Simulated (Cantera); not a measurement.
Predominance diagram of Mg at 502 °C against the partial pressures of O2 and Cl2 (log10, bar). Standard-state values (1 bar) from the NASA 1993 polynomials, evaluated with Cantera. Candidates: Mg(s), MgCl2(s), MgO(s). Only these pure phases compete in this equilibrium. Not in the tables: oxide halides.

```
log p(Cl2) \ log p(O2)
        columns: -54, -49.8, -45.5, -41.3, -37.1, -32.8, -28.6, -24.4, -20.2, -15.9, -11.7, -7.5, -3.2, 1
      1  A A A A A A A A A A A A A A
   -0.8  A A A A A A A A A A A A A B
   -2.5  A A A A A A A A A A A A B B
   -4.2  A A A A A A A A A A A B B B
     -6  A A A A A A A A A A B B B B
   -7.8  A A A A A A A A A A B B B B
   -9.5  A A A A A A A A A B B B B B
  -11.2  A A A A A A A A B B B B B B
    -13  A A A A A A A B B B B B B B
  -14.8  A A A A A A B B B B B B B B
  -16.5  A A A A A B B B B B B B B B
  -18.2  A A A A A B B B B B B B B B
    -20  A A A A B B B B B B B B B B
```

A: MgCl2(s); B: MgO(s).
